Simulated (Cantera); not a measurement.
Feed: 1 mol Cu₂O, 2.3 mol CH₄, 0.13 mol N₂, 1.5 mol CO, equilibrated at 1723 K and 0.133 bar.

These are equilibrium values from Cantera (NASA tables, ideal gas, pure condensed phases), not measurements of a reactor. Candidate condensed phases: C, C₆H₆, C₇H₈, C₈H₁₈, Cu, CuO, Cu(OH)₂, Cu₂O, H₂O; 139 gas species. Kinetics and transport are ignored.

Base state: H₂ 0.635, CO 0.345, N₂ 0.0177, Cu 0.00160, HCN 0.000440, H 0.000398, C₂H₂ (acetylene) 5.74e-5, CH₄ 5.40e-5 (mole fractions); condensed: C(graphite) + Cu(l).

Task: What changes in the equilibrium state with this change: temperature from 1723 K to 1423.15 K?

Result: 
```csv
species,before,after
H₂,0.635,0.636
CO,0.345,0.346
N₂,0.0177,0.0180
Cu,0.00160,1.57e-5
H,0.000398,1.45e-5
C₂H₂ (acetylene),5.74e-5,2.19e-6
HNC,1.39e-5,8.28e-7
"C(graphite), mol",1.30,1.30
"Cu(l), mol",1.99,2.00
```
